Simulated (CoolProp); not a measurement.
A single-stage vapour-compression cycle with the fluid: evaporating at 283.15 K (dew point), condensing at 343.15 K (bubble point), superheat 8 K, subcooling 8 K, compressor efficiency 0.7, no pressure losses. The same conditions are run with several fluids, on thermodynamics alone (safety and materials aside).

Model: reference Helmholtz-energy equation of state of each fluid (carbonyl sulfide: Lemmon 2006; R245ca: Zhou 2016; cis-2-butene: Lemmon 2005; sulfur dioxide: Gao 2016; R407C: Lemmon 2003; acetone: Lemmon 2006), in CoolProp. Blends and air are pseudo-pure fits.

```tsv
fluid	cooling COP	pressure ratio	discharge temperature (K)	refrigerating effect (kJ/kg)	volumetric capacity (kJ/m³)
carbonyl sulfide	2.48	3.92	415.5	193	4680
R245ca	2.67	8.09	355.8	147	450
cis-2-butene	2.74	5.78	370.3	300	929
sulfur dioxide	2.69	6.16	466.4	303	1930
R407C	2.06	5.30	384.1	124	3250
acetone	2.90	10.3	402.2	447	168
```
